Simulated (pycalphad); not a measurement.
**Effect of Cu content in Mg-Si-Cu**

CALPHAD calculation (pycalphad, COST 507 light-alloy database (1999)), 1 atm. The database dates from 1999; later assessments differ in places, in temperatures and in the compounds included. Amounts are mole fractions of atoms. Kinetics are ignored, which matters at the lower temperatures.

```json
[
 {"alloy": "Mg-0.98Si-0.21Cu (at.%)", "liquidus (K)": "913", "first solid": "hcp", "solidus (K)": "752", "phases at 410 K": "hcp 0.96, MG2SI 0.03, CUMG2 0.01"},
 {"alloy": "Mg-0.98Si-0.42Cu (at.%)", "liquidus (K)": "912", "first solid": "hcp", "solidus (K)": "752", "phases at 410 K": "hcp 0.96, MG2SI 0.03, CUMG2 0.01"},
 {"alloy": "Mg-0.98Si-0.84Cu (at.%)", "liquidus (K)": "909", "first solid": "hcp", "solidus (K)": "752", "phases at 410 K": "hcp 0.95, MG2SI 0.03, CUMG2 0.03"},
 {"alloy": "Mg-0.98Si-1.68Cu (at.%)", "liquidus (K)": "902", "first solid": "hcp", "solidus (K)": "752", "phases at 410 K": "hcp 0.92, CUMG2 0.05, MG2SI 0.03"},
 {"alloy": "Mg-0.98Si-2.52Cu (at.%)", "liquidus (K)": "896", "first solid": "hcp", "solidus (K)": "752", "phases at 410 K": "hcp 0.90, CUMG2 0.08, MG2SI 0.03"},
 {"alloy": "Mg-0.98Si-3.36Cu (at.%)", "liquidus (K)": "889", "first solid": "hcp", "solidus (K)": "752", "phases at 410 K": "hcp 0.87, CUMG2 0.10, MG2SI 0.03"}
]
```

Database names, with the compositions (at.%) that they take in these runs: MG2SI: Mg 67 Si 33; CUMG2: Mg 67 Cu 33.
